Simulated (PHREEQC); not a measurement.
Part of a PHREEQC output (ion-association model, phreeqc.dat) (species under 1e-09 mol/kgw left out):

```
Initial solution 1.

-----------------------------Solution composition------------------------------

	Elements           Molality       Moles

	Cl                7.400e-03   7.400e-03
	Cu(2)             2.300e-02   2.300e-02
	N(5)              4.600e-02   4.600e-02
	Na                7.400e-03   7.400e-03
	S(6)              4.000e-04   4.000e-04

----------------------------Description of solution----------------------------

                                       pH  =   3.186      Charge balance
                                       pe  =   4.000
    Specific Conductance (µS/cm,  59°C)  = 10294
                        Density (g/cm³)  =   0.98744
                               Volume (L)  =   1.01757
                        Activity of water  =   0.999
                 Ionic strength (mol/kgw)  =   7.540e-02
                       Mass of water (kg)  =   1.000e+00
                 Total alkalinity (eq/kg)  =  -8.000e-04
                       Temperature (°C)  =  59.00
                  Electrical balance (eq)  =   3.027e-16
 Percent error, 100*(Cat-|An|)/(Cat+|An|)  =   0.00
                               Iterations  =   8
                                  Total H  = 1.110132e+02
                                  Total O  = 5.564582e+01

----------------------------Distribution of species----------------------------

                                               Log       Log       Log    mole V
   Species          Molality    Activity  Molality  Activity     Gamma  cm³/mol

   H+              7.865e-04   6.513e-04    -3.104    -3.186    -0.082      0.00
   H2O             5.551e+01   9.986e-01     1.744    -0.001     0.000     18.31
Cl            7.400e-03
   Cl-             6.671e-03   5.167e-03    -2.176    -2.287    -0.111     18.39
   CuCl+           7.247e-04   5.633e-04    -3.140    -3.249    -0.109     -4.90
   CuCl2           2.137e-06   2.174e-06    -5.670    -5.663     0.008     57.50
Cu(2)         2.300e-02
   Cu+2            2.209e-02   9.088e-03    -1.656    -2.042    -0.386    -26.62
   CuCl+           7.247e-04   5.633e-04    -3.140    -3.249    -0.109     -4.90
   CuSO4           1.776e-04   1.807e-04    -3.750    -3.743     0.008     15.93
   CuCl2           2.137e-06   2.174e-06    -5.670    -5.663     0.008     57.50
   Cu2(OH)2+2      4.626e-07   1.758e-07    -6.335    -6.755    -0.420     (0)
   CuOH+           1.792e-07   1.393e-07    -6.747    -6.856    -0.109     (0)
N(5)          4.600e-02
   NO3-            4.600e-02   3.511e-02    -1.337    -1.455    -0.117     31.83
Na            7.400e-03
   Na+             7.396e-03   5.840e-03    -2.131    -2.234    -0.103      0.01
   NaSO4-          3.528e-06   2.802e-06    -5.453    -5.553    -0.100     13.96
S(6)          4.000e-04
   SO4-2           2.043e-04   7.890e-05    -3.690    -4.103    -0.413     17.28
   CuSO4           1.776e-04   1.807e-04    -3.750    -3.743     0.008     15.93
   HSO4-           1.459e-05   1.145e-05    -4.836    -4.941    -0.105     41.68
   NaSO4-          3.528e-06   2.802e-06    -5.453    -5.553    -0.100     13.96

------------------------------Saturation indices-------------------------------

  Phase               SI** log IAP   log K(332 K,   1 atm)

  H2(g)           -14.52    -17.65   -3.14  H2
  H2O(g)           -0.73     -0.00    0.73  H2O
  Halite           -6.11     -4.52    1.59  NaCl
  O2(g)           -44.16    -47.22   -3.06  O2

**For a gas, SI = log10(fugacity). Fugacity = pressure * phi / 1 atm.
  For ideal gases, phi = 1.
```

Problem. What share of the Cu does its main species hold, and what mean charge does dissolved Cu carry?

Solution. Cu+2 holds 96 % of the Cu; over all its species the charge per Cu is 1.95.

This is a speciation only: nothing precipitates in the calculation. Complexes and solids missing from the database can't appear. At this temperature some constants are extrapolated from 25 °C, and those without enthalpy data are left unchanged. Rows of some solids may be left out of the saturation table. The pe isn't typed and stays at its default of 4, so the indices of metals, sulfur and redox gases mean little. Solids whose constants lack an enthalpy keep their 25 °C log K in the table.
